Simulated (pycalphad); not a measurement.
CALPHAD calculation (pycalphad, COST 507 light-alloy database (1999)), 1 atm. The data set is of 1999 and partly superseded. Kinetics are ignored, which matters at the lower temperatures.

Problem. How does the equilibrium phase assembly of Ti-22.28Si (at.%) change on cooling from 2327 °C to 227 °C?

Solution. 
| T (°C) | phases above | phases below |
|---|---|---|
| 1760.7 | liquid | liquid + SI3TI5 |
| 1340 ± 1 | liquid + SI3TI5 | bcc + SI3TI5 |
| 1170.1 | bcc + SI3TI5 | bcc + SITI3 |
| 866.3 | bcc + SITI3 | hcp + SITI3 |
Changes were sought between steps of 50 K, so a narrower field can be missed.

Database names, with the compositions (at.%) that they take in these runs: SI3TI5: Ti 63 Si 36; SITI3: Ti 75 Si 25.
